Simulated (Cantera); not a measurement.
What does this Cantera script print?

```python
import numpy as np
import cantera as ct

gas_names = """
    C CF CF2 CF3 CF4 CH CHF3 CH2 CH2F2 CH3 CH3F CH4 C2 C2F2 C2F4 C2H C2HF C2H2,acetylene C2H2,vinylidene
    C2H3,vinyl C2H4 C2H5 C2H6 C3 C3H3,propargyl C3H4,allene C3H4,propyne C3H4,cyclo- C3H5,allyl
    C3H6,propylene C3H6,cyclo- C3H7,n-propyl C3H7,i-propyl C3H8 C4 C4H2 C4H4,1,3-cyclo- C4H6,butadiene
    C4H6,2-butyne C4H6,cyclo- C4H8,1-butene C4H8,cis2-buten C4H8,tr2-butene C4H8,isobutene C4H8,cyclo-
    C4H9,n-butyl C4H9,i-butyl C4H9,s-butyl C4H9,t-butyl C4H10,isobutane C4H10,n-butane C5 C5H6,1,3cyclo-
    C5H8,cyclo- C5H10,1-pentene C5H10,cyclo- C5H11,pentyl C5H11,t-pentyl C5H12,n-pentane C5H12,i-pentane
    CH3C(CH3)2CH3 C6H2 C6H5,phenyl C6H6 C6H10,cyclo- C6H12,1-hexene C6H12,cyclo- C6H13,n-hexyl
    C7H7,benzyl C7H8 C7H14,1-heptene C7H15,n-heptyl C7H16,n-heptane C8H8,styrene C8H10,ethylbenz
    C8H16,1-octene C8H17,n-octyl C8H18,isooctane C8H18,n-octane C9H19,n-nonyl C10H8,naphthale
    C10H21,n-decyl C12H9,o-bipheny C12H10,bipheny F F2 H HF H2 H2F2 H3F3 H4F4 H5F5 H6F6 H7F7
""".split()
cond_names = """
    C(gr) C6H6(L) C7H8(L) C8H18(L),n-octa
""".split()


def load(file, names, dense=False):
    # The tables refer to 1 bar. Condensed volumes are neglected.
    table = {s.name: s for s in ct.Species.list_from_file(file)}
    out = []
    for n in names:
        d = dict(table[n].input_data)
        d["thermo"] = dict(d["thermo"], **{"reference-pressure": 1e5})
        if dense:
            d["equation-of-state"] = {"model": "constant-volume", "density": "1e6 g/cm^3"}
        out.append(ct.Species.from_dict(d))
    return out


gas = ct.Solution(thermo="ideal-gas", species=load("nasa_gas.yaml", gas_names))
cond = {s.name: ct.Solution(thermo="fixed-stoichiometry", species=[s], name=s.name)
        for s in load("nasa_condensed.yaml", cond_names, dense=True)}
atoms = {
    'CHF3': {'C': 1, 'H': 1, 'F': 3},
    'H2': {'H': 2},
}
top_T = {'C(gr)': 4500}  # K; cautious upper limits of use, not melting points


def equilibrate(T, P, feed):
    n = {}
    for name, mol in feed.items():
        for a, k in atoms[name].items():
            n[a] = n.get(a, 0.0) + k * mol
    gas.TPX = T, P, n
    mass = sum(n.values()) * gas.mean_molecular_weight
    gas.equilibrate("TP")
    valid = [c for c in cond.values() if c.min_temp <= T <= top_T.get(c.name, c.max_temp)]
    mix = ct.Mixture([(gas, mass / gas.mean_molecular_weight)] + [(c, 0.0) for c in valid])
    mix.T, mix.P = T, P
    mix.equilibrate("TP", solver="vcs", rtol=1e-11, max_steps=5000)
    return mix


results = []
feed = {'CHF3': 1, 'H2': 0.98}  # mol
T = 925  # K
P = 10000  # Pa
mix = equilibrate(T, P, feed)
results.append((T, P, feed, dict(zip(mix.species_names, mix.species_moles))))
x = sorted(zip(gas.X, gas.species_names), reverse=True)
print(f"T = {T:g} K  P = {P:g} Pa  gas = {mix.phase_moles(0):.4g} mol")
print("   x: " + "  ".join(f"{s} {v:.3e}" for v, s in x if v > 1e-05))
print("   condensed (mol): " + ("  ".join(f"{mix.phase(i).name} {mix.phase_moles(i):.4g}"
      for i in range(1, mix.n_phases) if mix.phase_moles(i) > 1e-12) or "none"))
```

Output:

```
T = 925 K  P = 10000 Pa  gas = 2.97 mol
   x: HF 9.966e-01  CF4 3.367e-03
   condensed (mol): C(gr) 0.99
```

Cantera equilibrium calculation (NASA polynomials, part measured and part estimated; ideal gas, pure solids and liquids). Gases not in the tables: C2F6 and larger saturated fluorocarbons.
